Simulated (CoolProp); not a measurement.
A single-stage vapour-compression cycle with the fluid: evaporating at 284.15 K (dew point), condensing at 336.15 K (bubble point), superheat 2 K, subcooling 0 K, compressor efficiency 0.8, no pressure losses. The same conditions are run with several fluids, on thermodynamics alone (safety and materials aside).

Computed with CoolProp (reference Helmholtz-energy equation of state of each fluid (carbonyl sulfide: Lemmon 2006; R114: Platzer 1990; R1336mzz(Z): McLinden 2020; acetone: Lemmon 2006; R1234yf: Lemmon 2022; n-perfluorobutane: Gao 2022)). The equations of Platzer and Polt are older, rougher fits.

Problem. Rank carbonyl sulfide, R114, R1336mzz(Z), acetone, R1234yf, n-perfluorobutane by cooling COP, highest first.

Solution. acetone (3.79), R1336mzz(Z) (3.31), carbonyl sulfide (3.25), R114 (3.19), R1234yf (2.74), n-perfluorobutane (2.15)

```
fluid              pressure ratio  discharge temperature (K)  refrigerating effect (kJ/kg)  volumetric capacity (kJ/m³)
-----------------  --------------  -------------------------  ----------------------------  ---------------------------
carbonyl sulfide             3.33                      384.2                           186                         4790
R114                         4.69                      336.1                          81.9                          823
R1336mzz(Z)                  6.50                      336.1                           112                          325
acetone                      7.87                      373.3                           438                          176
R1234yf                      3.89                      339.7                          81.9                         2030
n-perfluorobutane            4.66                      336.1                          34.0                          605
```

The compression ends wet for: R114; R1336mzz(Z); n-perfluorobutane.
